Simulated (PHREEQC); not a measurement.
0.1 mol of Cd(OH)2 (Cd(OH)2) is brought to equilibrium with 1 kg of water holding 30 mmol/kgw NaCl, at 25 °C, the pH being set by adding NaOH or HCl. O2 is buffered at 0.21 atm. No CO2 enters from the air. Solids allowed: Cd(OH)2, CdOHCl. Others were left out.

Computed with PHREEQC (ion-association model, wateq4f.dat).

Predict dissolved Cd (mol/kgw), CdCl+ (mol/kgw) at pH = 9, 9.8.


| pH | dissolved Cd (mol/kgw) | CdCl+ (mol/kgw) |
|---|---|---|
| 9 | 0.000276 | 0.000129 |
| 9.8 | 1.36e-5 | 3.20e-6 |
